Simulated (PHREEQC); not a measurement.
Part of a PHREEQC output (Pitzer model, pitzer.dat) (species under 1e-09 mol/kgw left out):

```
Initial solution 1.

-----------------------------Solution composition------------------------------

	Elements           Molality       Moles

	Cl                2.200e-03   2.200e-03
	Fe                7.600e-05   7.600e-05
	S(6)              7.600e-05   7.600e-05

----------------------------Description of solution----------------------------

                                       pH  =   2.688      Charge balance
                                       pe  =   4.000
    Specific Conductance (µS/cm,  65°C)  = 1865
                        Density (g/cm³)  =   0.98060
                               Volume (L)  =   1.01988
                        Activity of water  =   1.000
                 Ionic strength (mol/kgw)  =   2.452e-03
                       Mass of water (kg)  =   1.000e+00
                 Total alkalinity (eq/kg)  =  -2.200e-03
                       Temperature (°C)  =  65.00
                  Electrical balance (eq)  =  -8.157e-13
 Percent error, 100*(Cat-|An|)/(Cat+|An|)  =  -0.00
                               Iterations  =  11
                         Gamma iterations  =   3
                      Osmotic coefficient  =   0.97944
                         Density of water  =   0.98054
                                  Total H  = 1.110146e+02
                                  Total O  = 5.550652e+01

----------------------------Distribution of species----------------------------

                                                    MacInnes  MacInnes
                                MacInnes       Log       Log       Log    mole V
   Species          Molality    Activity  Molality  Activity     Gamma  cm³/mol

   H+              2.174e-03   2.051e-03    -2.663    -2.688    -0.025      0.00
   H2O             5.551e+01   9.999e-01     1.744    -0.000     0.000     18.37
Cl            2.200e-03
   Cl-             2.200e-03   2.074e-03    -2.658    -2.683    -0.026     17.95
Fe            7.600e-05
   Fe+2            7.600e-05   5.958e-05    -4.119    -4.225    -0.106    -20.63
S(6)          7.600e-05
   SO4-2           4.993e-05   3.870e-05    -4.302    -4.412    -0.111     15.69
   HSO4-           2.607e-05   2.461e-05    -4.584    -4.609    -0.025     41.42

------------------------------Saturation indices-------------------------------

  Phase               SI** log IAP   log K(338 K,   1 atm)

  H2O(g)           -0.61     -0.00    0.61  H2O

**For a gas, SI = log10(fugacity). Fugacity = pressure * phi / 1 atm.
  For ideal gases, phi = 1.
```

Task: What share of the S does its main species hold, and what mean charge does dissolved S carry?

Result: SO4-2 holds 66 % of the S; over all its species the charge per S is -1.66.

Precipitation was switched off in this run. Constants without temperature data keep their 25 °C values here. Rows of some solids may be left out of the saturation table. The pe isn't typed and stays at its default of 4, so the indices of metals, sulfur and redox gases mean little. Solids whose constants lack an enthalpy keep their 25 °C log K in the table.
